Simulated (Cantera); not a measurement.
A freely propagating, adiabatic, planar premixed flame of C2H4 : O2 : N2 = 1 : 2.14 : 8.06 (molar parts), equivalence ratio 1.4, unburnt at 475 K and 5.13 atm; mixture-averaged transport, grid criteria slope 0.08 and curve 0.16, no radiation.

Cantera simulation using GRI-Mech 3.0 (53 species, 325 reactions); the numbers are that mechanism's predictions, not measurements. GRI-Mech 3.0 was tuned for natural gas; its chemistry of ethylene as a main component is partial and can be far from experiment. Burning velocities carry a grid error of a few per cent, more on coarse grids.

What does this change do: O2 2.14 to 1.7 parts?


```tsv
quantity	before	after
laminar burning velocity	124 cm/s	48.7 cm/s
thermal thickness	0.0528 mm	0.104 mm
peak x(O)	0.000883	5.32e-5
peak x(OH)	0.00452	0.000174
```

What does this change do: inlet temperature 475 to 723 K?


| quantity | before | after |
|---|---|---|
| laminar burning velocity | 124 cm/s | 291 cm/s |
| thermal thickness | 0.0528 mm | 0.0471 mm |
| peak x(O) | 0.000883 | 0.00185 |
| peak x(OH) | 0.00452 | 0.00735 |

What does this change do: 0.22 parts H2O added?


```tsv
quantity	before	after
laminar burning velocity	124 cm/s	116 cm/s
thermal thickness	0.0528 mm	0.0557 mm
peak x(O)	0.000883	0.000721
peak x(OH)	0.00452	0.00417
```
